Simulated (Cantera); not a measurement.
Mixture: C₂H₄ : O₂ : N₂ = 1 : 2 : 7.52 (molar parts), at 4.93 atm, adiabatic and at constant volume. Ignition delay is the time to a rise of 400 K.

Detailed kinetics in Cantera: GRI-Mech 3.0 (53 species, 325 reactions). GRI-Mech 3.0 was tuned for natural gas; its chemistry of ethylene as a main component is partial and can be far from experiment.

What does this change do: 0.2 parts H2 added?


| quantity | before | after |
|---|---|---|
| delay at 1175 K | 1.55 ms | 0.501 ms |
| delay at 1275 K | 0.132 ms | 56.9 µs |
| delay at 1375 K | 22.0 µs | 13.5 µs |
| delay at 1475 K | 8.63 µs | 6.34 µs |
| delay at 1575 K | 4.90 µs | 3.93 µs |
| apparent activation energy between 1475 and 1575 K | 110 kJ/mol | 92 kJ/mol |
Where the delays flatten at high temperature, the 400 K rule measures the pace of heat release, not the induction time.

What does this change do: pressure from 4.93 atm to 10.9 atm?


| quantity | before | after |
|---|---|---|
| delay at 1175 K | 1.55 ms | 1.77 ms |
| delay at 1275 K | 0.132 ms | 0.162 ms |
| delay at 1375 K | 22.0 µs | 22.4 µs |
| delay at 1475 K | 8.63 µs | 5.86 µs |
| delay at 1575 K | 4.90 µs | 2.78 µs |
| apparent activation energy between 1475 and 1575 K | 110 kJ/mol | 140 kJ/mol |

What does this change do: pressure from 4.93 atm to 8.49 atm?


```json
[
 {"quantity": "delay at 1175 K", "before": "1.55 ms", "after": "1.74 ms"},
 {"quantity": "delay at 1275 K", "before": "0.132 ms", "after": "0.152 ms"},
 {"quantity": "delay at 1375 K", "before": "22.0 µs", "after": "21.5 µs"},
 {"quantity": "delay at 1475 K", "before": "8.63 µs", "after": "6.43 µs"},
 {"quantity": "delay at 1575 K", "before": "4.90 µs", "after": "3.27 µs"},
 {"quantity": "apparent activation energy between 1475 and 1575 K", "before": "110 kJ/mol", "after": "130 kJ/mol"}
]
```
